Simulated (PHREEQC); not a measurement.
PHREEQC input (ion-association model, phreeqc.dat):

```
SOLUTION 1
  temp 80
  units mmol/kgw
  pH 7 charge
END
USE solution 1
INCREMENTAL_REACTIONS true
KINETICS 1
  Quartz
    -formula SiO2
    -m0 0.074
    -parms 0.95 1
  -steps 5.625e+07 5.625e+07 5.63e+07 5.62e+07 5.62e+07 5.63e+07 5.63e+07 5.62e+07 5.62e+07 5.63e+07 5.63e+07 5.62e+07 5.62e+07 5.63e+07 5.63e+07 5.62e+07
  -cvode true
EQUILIBRIUM_PHASES 1
  CO2(g) -0.5 10
  O2(g) -0.68 10
SELECTED_OUTPUT 1
  -reset false
  -pH true
  -pe true
  -ionic_strength true
  -water true
  -kinetic_reactants Quartz
  -totals C Si C(-4) C(4)
  -molalities H+ H4SiO4 CO3-2 OH- O2 HCO3- CO2 (CO2)2 H3SiO4- H2SiO4-2
  -saturation_indices Quartz
PRINT
  -reset false
END
```

Selected output (columns that matter, 16 of 16 rows; time (s) added in front):

```
time (s)	pH	mu	Si	m_H+	m_H4SiO4	m_OH-	si_Quartz	k_Quartz	dk_Quartz
5.625e+07	4.3686	4.3158e-05	2.241e-05	4.3157e-05	2.241e-05	6.0752e-09	-1.3529	0.073978	-2.241e-05
1.125e+08	4.3686	4.3158e-05	4.3822e-05	4.3158e-05	4.3821e-05	6.0752e-09	-1.0616	0.073956	-2.1411e-05
1.688e+08	4.3686	4.3158e-05	6.4297e-05	4.3158e-05	6.4296e-05	6.0752e-09	-0.8951	0.073936	-2.0475e-05
2.25e+08	4.3686	4.3158e-05	8.3825e-05	4.3158e-05	8.3824e-05	6.0751e-09	-0.7799	0.073916	-1.9528e-05
2.812e+08	4.3686	4.3158e-05	0.00010249	4.3158e-05	0.00010248	6.0751e-09	-0.6926	0.073898	-1.866e-05
3.375e+08	4.3686	4.3158e-05	0.00012035	4.3158e-05	0.00012035	6.0751e-09	-0.6229	0.07388	-1.7861e-05
3.938e+08	4.3686	4.3158e-05	0.00013741	4.3158e-05	0.00013741	6.0751e-09	-0.5653	0.073863	-1.7066e-05
4.5e+08	4.3686	4.3158e-05	0.00015369	4.3158e-05	0.00015369	6.0751e-09	-0.5166	0.073846	-1.6278e-05
5.062e+08	4.3686	4.3158e-05	0.00016925	4.3158e-05	0.00016924	6.075e-09	-0.4748	0.073831	-1.5555e-05
5.625e+08	4.3686	4.3159e-05	0.00018414	4.3159e-05	0.00018413	6.075e-09	-0.4382	0.073816	-1.489e-05
6.188e+08	4.3686	4.3159e-05	0.00019836	4.3159e-05	0.00019836	6.075e-09	-0.4058	0.073802	-1.4228e-05
6.75e+08	4.3686	4.3159e-05	0.00021194	4.3159e-05	0.00021193	6.075e-09	-0.3771	0.073788	-1.3572e-05
7.312e+08	4.3686	4.3159e-05	0.00022491	4.3159e-05	0.0002249	6.075e-09	-0.3513	0.073775	-1.2969e-05
7.875e+08	4.3686	4.3159e-05	0.00023732	4.3159e-05	0.00023732	6.075e-09	-0.328	0.073763	-1.2415e-05
8.438e+08	4.3686	4.3159e-05	0.00024919	4.3159e-05	0.00024918	6.075e-09	-0.3068	0.073751	-1.1864e-05
9e+08	4.3686	4.3159e-05	0.0002605	4.3159e-05	0.0002605	6.075e-09	-0.2875	0.07374	-1.1317e-05
```

Constants without temperature data keep their 25 °C values here.
